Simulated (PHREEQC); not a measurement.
Predominance of As at 40 °C: total As 0.0002 mol/kgw, in an inert sodium salt; pH is set by adding NaOH or an inert acid, and the ionic strength runs from 0.10 to 0.56 mol/kgw over the map. No CO2 enters from the air. The second axis is pe, inside the stability field of water, with full redox equilibrium. The run lets Arsenolite, As_native precipitate or redissolve, and no other solid.  Each point names the form that holds most of the As.

All values are PHREEQC results (ion-association model, wateq4f.dat), not measurements.

### Question
At pe = -2.5, how does the predominant form change with pH (grid from 3 to 13, step 1)?

### Answer
As_native (solid) at pH 3 to 5; H3AsO3 (aq) at pH 6 to 8; HAsO4-2 at pH 9 to 10; AsO4-3 at pH 11 to 13.

### Question
At pe = 3.5, how does the predominant form change with pH (grid from 1 to 13, step 1)?

### Answer
H3AsO3 (aq) at pH 1 to 4; H2AsO4- at pH 5 to 6; HAsO4-2 at pH 7 to 10; AsO4-3 at pH 11 to 13.

Phases and species missing from the database can't appear, and slow reactions may keep a real system off this map. Away from 25 °C the constants follow the database's enthalpies or fits; those with neither stay at their 25 °C values.
